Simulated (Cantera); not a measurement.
Input (Python, Cantera) and output of one run.

```python
import numpy as np
import cantera as ct

gas_names = """
    O2 N2
""".split()
cond_names = """
    Cr(cr) CrN(s) Cr2N(s) Cr2O3(s)
""".split()


def load(file, names, dense=False):
    # The tables refer to 1 bar. Condensed volumes are neglected.
    table = {s.name: s for s in ct.Species.list_from_file(file)}
    out = []
    for n in names:
        d = dict(table[n].input_data)
        d["thermo"] = dict(d["thermo"], **{"reference-pressure": 1e5})
        if dense:
            d["equation-of-state"] = {"model": "constant-volume", "density": "1e6 g/cm^3"}
        out.append(ct.Species.from_dict(d))
    return out


species = {s.name: s for s in load("nasa_gas.yaml", gas_names) + load("nasa_condensed.yaml", cond_names)}
T = 825
g = {n: (s.thermo.h(T) - T * s.thermo.s(T)) / (ct.gas_constant * T * np.log(10)) for n, s in species.items()}
valid = cond_names  # the entries whose range holds T


def stable(la, lb):
    # potentials (over RT ln 10) of the two non-metals from log10 p(O2) and log10 p(N2) in bar
    mu = {}
    mu["O"] = (g["O2"] + la) / 2
    mu["N"] = (g["N2"] + lb) / 2
    cost = {}
    for n in valid:
        c = species[n].composition
        cost[n] = (g[n] - sum(c.get(e, 0) * m for e, m in mu.items())) / c["Cr"]
    return min(cost, key=cost.get)


results = []
for lb in [0, -2.2, -4.5, -6.7, -8.9, -11.2, -13.4, -15.6, -17.8, -20.1, -22.3, -24.5, -26.8, -29]:
    row = [stable(la, lb) for la in [-37, -35.3, -33.6, -32, -30.3, -28.6, -26.9, -25.2, -23.5, -21.9, -20.2, -18.5, -16.8, -15.1, -13.5, -11.8, -10.1, -8.4, -6.7, -5, -3.4, -1.7, 0]]
    results.append(row)
    print(f"{lb:6.1f}  " + " ".join(f"{valid.index(n):x}" for n in row))
print("key: " + ", ".join(f"{i:x} {n}" for i, n in enumerate(valid)))
```

Result:

```
   0.0  1 1 3 3 3 3 3 3 3 3 3 3 3 3 3 3 3 3 3 3 3 3 3
  -2.2  1 3 3 3 3 3 3 3 3 3 3 3 3 3 3 3 3 3 3 3 3 3 3
  -4.5  3 3 3 3 3 3 3 3 3 3 3 3 3 3 3 3 3 3 3 3 3 3 3
  -6.7  3 3 3 3 3 3 3 3 3 3 3 3 3 3 3 3 3 3 3 3 3 3 3
  -8.9  3 3 3 3 3 3 3 3 3 3 3 3 3 3 3 3 3 3 3 3 3 3 3
 -11.2  3 3 3 3 3 3 3 3 3 3 3 3 3 3 3 3 3 3 3 3 3 3 3
 -13.4  3 3 3 3 3 3 3 3 3 3 3 3 3 3 3 3 3 3 3 3 3 3 3
 -15.6  3 3 3 3 3 3 3 3 3 3 3 3 3 3 3 3 3 3 3 3 3 3 3
 -17.8  3 3 3 3 3 3 3 3 3 3 3 3 3 3 3 3 3 3 3 3 3 3 3
 -20.1  3 3 3 3 3 3 3 3 3 3 3 3 3 3 3 3 3 3 3 3 3 3 3
 -22.3  3 3 3 3 3 3 3 3 3 3 3 3 3 3 3 3 3 3 3 3 3 3 3
 -24.5  3 3 3 3 3 3 3 3 3 3 3 3 3 3 3 3 3 3 3 3 3 3 3
 -26.8  3 3 3 3 3 3 3 3 3 3 3 3 3 3 3 3 3 3 3 3 3 3 3
 -29.0  3 3 3 3 3 3 3 3 3 3 3 3 3 3 3 3 3 3 3 3 3 3 3
key: 0 Cr(cr), 1 CrN(s), 2 Cr2N(s), 3 Cr2O3(s)
```

Cantera with NASA thermochemical tables; ideal gases at 1 bar, condensed phases pure.
